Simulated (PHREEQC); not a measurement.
# Alkaline etch or developer (model solution)

Consider water at 80 °C with 0.0013 mol/kgw NH3, 6.3e-07 mol/kgw H4SiO4 and 0.0002 mol/kgw K3PO4. Closed to the air; pH follows from the charge balance.

The numbers come from PHREEQC with the ion-association model, phreeqc.dat.

Q: Give the saturation index SI = log(IAP/K) of SiO2(a) (SiO2), Quartz (SiO2), before anything precipitates. Which could form?

A: SiO2(a) -4.09; Quartz -3.12. All of them are undersaturated. (pH 9.02.)

At this temperature some constants are extrapolated from 25 °C, and those without enthalpy data are left unchanged.
